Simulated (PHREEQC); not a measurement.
Part of a PHREEQC output (ion-association model, wateq4f.dat) (species under 1e-09 mol/kgw left out):

```
Initial solution 1.

-----------------------------Solution composition------------------------------

	Elements           Molality       Moles

	F                 2.100e-01   2.100e-01
	Na                2.340e-01   2.340e-01
	S(6)              2.400e-02   2.400e-02

----------------------------Description of solution----------------------------

                                       pH  =   4.081      Charge balance
                                       pe  =   4.000
                        Activity of water  =   0.992
                 Ionic strength (mol/kgw)  =   2.369e-01
                       Mass of water (kg)  =   1.000e+00
                 Total alkalinity (eq/kg)  =  -2.400e-02
                       Temperature (°C)  =  25.00
                  Electrical balance (eq)  =  -2.995e-12
 Percent error, 100*(Cat-|An|)/(Cat+|An|)  =  -0.00
                               Iterations  =   9
                                  Total H  = 1.110364e+02
                                  Total O  = 5.560222e+01

----------------------------Distribution of species----------------------------

                                               Log       Log       Log    mole V
   Species          Molality    Activity  Molality  Activity     Gamma  cm³/mol

   H+              1.048e-04   8.289e-05    -3.980    -4.081    -0.102      0.00
   H2O             5.551e+01   9.925e-01     1.744    -0.003     0.000     18.07
F             2.100e-01
   F-              1.668e-01   1.156e-01    -0.778    -0.937    -0.159     (0)
   HF              1.361e-02   1.438e-02    -1.866    -1.842     0.024     (0)
   NaF             1.012e-02   1.068e-02    -1.995    -1.971     0.024     (0)
   HF2-            9.204e-03   6.380e-03    -2.036    -2.195    -0.159     (0)
   H2F2            5.101e-04   5.387e-04    -3.292    -3.269     0.024     (0)
Na            2.340e-01
   Na+             2.184e-01   1.605e-01    -0.661    -0.794    -0.134     (0)
   NaF             1.012e-02   1.068e-02    -1.995    -1.971     0.024     (0)
   NaSO4-          5.529e-03   4.068e-03    -2.257    -2.391    -0.133     (0)
S(6)          2.400e-02
   SO4-2           1.841e-02   5.057e-03    -1.735    -2.296    -0.561     (0)
   NaSO4-          5.529e-03   4.068e-03    -2.257    -2.391    -0.133     (0)
   HSO4-           5.683e-05   4.075e-05    -4.245    -4.390    -0.144     (0)

------------------------------Saturation indices-------------------------------

  Phase               SI** log IAP   log K(298 K,   1 atm)

  H2(g)           -16.16    -19.31   -3.15  H2
  H2O(g)           -1.51     -0.00    1.51  H2O
  Mirabilite       -2.80     -3.92   -1.11  Na2SO4:10H2O
  O2(g)           -50.87    -53.76   -2.89  O2
  Thenardite       -3.71     -3.89   -0.18  Na2SO4

**For a gas, SI = log10(fugacity). Fugacity = pressure * phi / 1 atm.
  For ideal gases, phi = 1.
```

Q: What share of the Na does its main species hold, and what mean charge does dissolved Na carry?

A: Na+ holds 93 % of the Na; over all its species the charge per Na is 0.91.

No solid was allowed to form. Rows of some solids may be left out of the saturation table. The pe isn't typed and stays at its default of 4, so the indices of metals, sulfur and redox gases mean little.
